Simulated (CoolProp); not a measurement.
A single-stage vapour-compression cycle with CF3OCH3 (HFE-143m): evaporating at 291.15 K (dew point), condensing at 348.15 K (bubble point), superheat 5 K, subcooling 0 K, compressor efficiency 0.75, no pressure losses. Each further row changes one setting.

The numbers come from the reference Helmholtz-energy equation of state, Akasaka 2012 in CoolProp.

| case | cooling COP | pressure ratio | discharge temperature (K) | refrigerating effect (kJ/kg) | volumetric capacity (kJ/m³) |
|---|---|---|---|---|---|
| as stated | 2.41 | 4.29 | 360.6 | 98.5 | 2130 |
| evaporating temperature 296.15 K | 2.78 | 3.68 | 359.8 | 102 | 2560 |
| condensing temperature 343.15 K | 2.82 | 3.85 | 355.1 | 107 | 2320 |
| subcooling 5 K | 2.63 | 4.29 | 360.6 | 108 | 2330 |
| superheat 15 K | 2.50 | 4.29 | 370.0 | 109 | 2240 |
| compressor efficiency 0.65 | 2.09 | 4.29 | 365.0 | 98.5 | 2130 |
